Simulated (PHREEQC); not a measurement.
Acid mine or pickling water (model solution)

Model water analysis in mg/L, 35 °C, pH 2.44, pe 8.6:

```csv
constituent,mg/L
Na,2220
K,43.3
Ca,206
Mg,500
Cl,747
S(6) as SO4,6800
Fe(3),34.3
Zn,1.09
Al,13.7
```

Valence states are taken as typed.

Equilibrium calculation in PHREEQC: ion-association model, phreeqc.dat.

Task: Give the saturation index SI = log(IAP/K) of Gypsum (CaSO4:2H2O), Gibbsite (Al(OH)3), Hematite (Fe2O3), Sylvite (KCl), Jarosite-K (KFe3(SO4)2(OH)6), Halite (NaCl), Goethite (FeOOH), before anything precipitates. Which could form?

Result: Gypsum -0.33; Gibbsite -5.52; Hematite +7.94; Sylvite -5.90; Jarosite-K +0.50; Halite -4.56; Goethite +2.94. Supersaturated: Hematite, Jarosite-K, Goethite. (pH 2.44.)

A positive SI says that a solid can form, not how fast.
